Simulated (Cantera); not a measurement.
A Cantera script and its output.

```python
import numpy as np
import cantera as ct

gas = ct.Solution("gri30.yaml")
gas.TPX = 975, 210000, {'C2H4': 0.0036, 'O2': 0.031, 'N2': 1}
reactor = ct.IdealGasConstPressureReactor(gas, energy="off", clone=False)
net = ct.ReactorNet([reactor])
net.rtol, net.atol = 1e-08, 1e-18
show = ['C2H4', 'O2', 'H2', 'CH2', 'C2H']
times = np.geomspace(1e-05, 20, 15)

steps = ct.SolutionArray(gas, extra=["t"])
rows = []
print(f"{'t/s':>10s}{'T/K':>9s}{'P/Pa':>11s}" + "".join(f"{s:>11s}" for s in show))
for t in times:
    while net.time < t:
        t_next = net.step()
        steps.append(gas.state, t=t_next)
    rows.append([np.interp(t, steps.t, y) for y in (steps.T, steps.P, *steps(*show).X.T)])
    print(f"{t:10.3e}{rows[-1][0]:9.1f}{rows[-1][1]:11.4g}" + "".join(f"{x:11.3e}" for x in rows[-1][2:]))
rate = np.gradient(steps.T, steps.t)
print("integrator steps:", len(steps.t))
if steps.T.max() > steps.T[0] + 200:
    print(f"time of steepest temperature rise: {steps.t[rate.argmax()]:.4e} s")
gas.TPX = 975, 210000, {'C2H4': 0.0036, 'O2': 0.031, 'N2': 1}
gas.equilibrate("TP")
print(f"equilibrium (TP): T = {gas.T:.1f} K  " + "  ".join(f"{s} {gas[s].X[0]:.3e}" for s in show))
```

Result:

```
       t/s      T/K       P/Pa       C2H4         O2         H2        CH2        C2H
 1.000e-05    975.0    2.1e+05  3.480e-03  2.996e-02  1.527e-13  1.807e-28  7.090e-33
 2.819e-05    975.0    2.1e+05  3.480e-03  2.996e-02  4.305e-13  9.148e-28  6.313e-32
 7.946e-05    975.0    2.1e+05  3.480e-03  2.996e-02  1.213e-12  3.899e-27  2.741e-31
 2.240e-04    975.0    2.1e+05  3.480e-03  2.996e-02  3.420e-12  1.366e-26  8.518e-31
 6.314e-04    975.0    2.1e+05  3.480e-03  2.996e-02  9.642e-12  4.237e-26  2.573e-30
 1.780e-03    975.0    2.1e+05  3.480e-03  2.996e-02  2.718e-11  1.320e-25  8.620e-30
 5.017e-03    975.0    2.1e+05  3.480e-03  2.996e-02  7.661e-11  4.415e-25  3.279e-29
 1.414e-02    975.0    2.1e+05  3.480e-03  2.996e-02  2.160e-10  1.670e-24  1.398e-28
 3.986e-02    975.0    2.1e+05  3.480e-03  2.996e-02  6.088e-10  6.656e-24  5.905e-28
 1.124e-01    975.0    2.1e+05  3.480e-03  2.996e-02  1.716e-09  2.862e-23  3.151e-27
 3.168e-01    975.0    2.1e+05  3.480e-03  2.996e-02  4.837e-09  2.138e-22  4.131e-26
 8.929e-01    975.0    2.1e+05  3.480e-03  2.996e-02  1.365e-08  1.368e-20  6.538e-24
 2.517e+00    975.0    2.1e+05  6.655e-10  2.127e-02  4.090e-05  6.985e-14  3.544e-20
 7.095e+00    975.0    2.1e+05  4.119e-16  2.024e-02  3.442e-06  1.041e-17  8.513e-24
 2.000e+01    975.0    2.1e+05  2.091e-23  1.966e-02  4.455e-07  3.383e-22  3.984e-26
integrator steps: 2135
equilibrium (TP): T = 975.0 K  C2H4 1.065e-73  O2 1.952e-02  H2 1.408e-12  CH2 2.371e-52  C2H 3.136e-73
```

Cantera simulation using GRI-Mech 3.0 (53 species, 325 reactions); the numbers are that mechanism's predictions, not measurements. GRI-Mech 3.0 was tuned for natural gas; its chemistry of ethylene as a main component is partial and can be far from experiment. Below about 1000 K GRI-Mech 3.0 lacks low-temperature oxidation paths.
